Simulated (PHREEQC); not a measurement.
Part of a PHREEQC output (ion-association model, phreeqc.dat) (species under 1e-09 mol/kgw left out):

```
Initial solution 1.

-----------------------------Solution composition------------------------------

	Elements           Molality       Moles

	Ca                5.300e-04   5.300e-04
	Cl                1.060e-03   1.060e-03
	F                 7.200e-03   7.200e-03
	Mn(2)             1.400e-03   1.400e-03
	S(6)              1.400e-03   1.400e-03

----------------------------Description of solution----------------------------

                                       pH  =   2.693      Charge balance
                                       pe  =   4.000
    Specific Conductance (µS/cm,  10°C)  = 851
                        Density (g/cm³)  =   1.00006
                               Volume (L)  =   1.00036
                        Activity of water  =   1.000
                 Ionic strength (mol/kgw)  =   8.693e-03
                       Mass of water (kg)  =   1.000e+00
                 Total alkalinity (eq/kg)  =  -7.200e-03
                       Temperature (°C)  =  10.00
                  Electrical balance (eq)  =  -6.909e-16
 Percent error, 100*(Cat-|An|)/(Cat+|An|)  =  -0.00
                               Iterations  =   7
                                  Total H  = 1.110196e+02
                                  Total O  = 5.551182e+01

----------------------------Distribution of species----------------------------

                                               Log       Log       Log    mole V
   Species          Molality    Activity  Molality  Activity     Gamma  cm³/mol

   H+              2.204e-03   2.027e-03    -2.657    -2.693    -0.036      0.00
   H2O             5.551e+01   9.998e-01     1.744    -0.000     0.000     18.02
Ca            5.300e-04
   Ca+2            4.877e-04   3.376e-04    -3.312    -3.472    -0.160    -18.27
   CaSO4           4.181e-05   4.190e-05    -4.379    -4.378     0.001      6.79
   CaHSO4+         5.088e-07   4.628e-07    -6.293    -6.335    -0.041     (0)
Cl            1.060e-03
   Cl-             1.056e-03   9.595e-04    -2.976    -3.018    -0.042     17.42
   MnCl+           3.852e-06   3.511e-06    -5.414    -5.455    -0.040     -8.09
   MnCl2           1.468e-09   1.471e-09    -8.833    -8.833     0.001    109.25
F             7.200e-03
   HF              4.834e-03   4.843e-03    -2.316    -2.315     0.001     11.64
   F-              2.279e-03   2.069e-03    -2.642    -2.684    -0.042     -1.63
   HF2-            3.655e-05   3.324e-05    -4.437    -4.478    -0.041     21.14
   MnF+            1.411e-05   1.286e-05    -4.851    -4.891    -0.040     (0)
Mn(2)         1.400e-03
   Mn+2            1.289e-03   8.982e-04    -2.890    -3.047    -0.157    -20.41
   MnSO4           9.266e-05   9.284e-05    -4.033    -4.032     0.001     30.96
   MnF+            1.411e-05   1.286e-05    -4.851    -4.891    -0.040     (0)
   MnCl+           3.852e-06   3.511e-06    -5.414    -5.455    -0.040     -8.09
   MnCl2           1.468e-09   1.471e-09    -8.833    -8.833     0.001    109.25
S(6)          1.400e-03
   SO4-2           1.140e-03   7.857e-04    -2.943    -3.105    -0.162     11.94
   HSO4-           1.253e-04   1.140e-04    -3.902    -3.943    -0.041     38.94
   MnSO4           9.266e-05   9.284e-05    -4.033    -4.032     0.001     30.96
   CaSO4           4.181e-05   4.190e-05    -4.379    -4.378     0.001      6.79
   CaHSO4+         5.088e-07   4.628e-07    -6.293    -6.335    -0.041     (0)

------------------------------Saturation indices-------------------------------

  Phase               SI** log IAP   log K(283 K,   1 atm)

  Fluorite          1.96     -8.84  -10.80  CaF2
  Gypsum           -1.99     -6.58   -4.59  CaSO4:2H2O
  H2(g)           -13.41    -16.47   -3.05  H2
  H2O(g)           -1.91     -0.00    1.91  H2O
  Hausmannite     -44.53     20.41   64.94  Mn3O4
  Manganite       -16.31      9.03   25.34  MnOOH
  O2(g)           -61.78    -64.54   -2.77  O2
  Pyrochroite     -12.86      2.34   15.20  Mn(OH)2
  Pyrolusite      -28.18     15.73   43.91  MnO2:H2O

**For a gas, SI = log10(fugacity). Fugacity = pressure * phi / 1 atm.
  For ideal gases, phi = 1.
```

Problem. What share of the Mn does its main species hold, and what mean charge does dissolved Mn carry?

Solution. Mn+2 holds 92 % of the Mn; over all its species the charge per Mn is 1.85.

No solid was allowed to form. Examples of supersaturated solids here: Fluorite. Others may be too. Constants without temperature data keep their 25 °C values here. Rows of some solids may be left out of the saturation table. The pe isn't typed and stays at its default of 4, so the indices of metals, sulfur and redox gases mean little. Solids whose constants lack an enthalpy keep their 25 °C log K in the table.
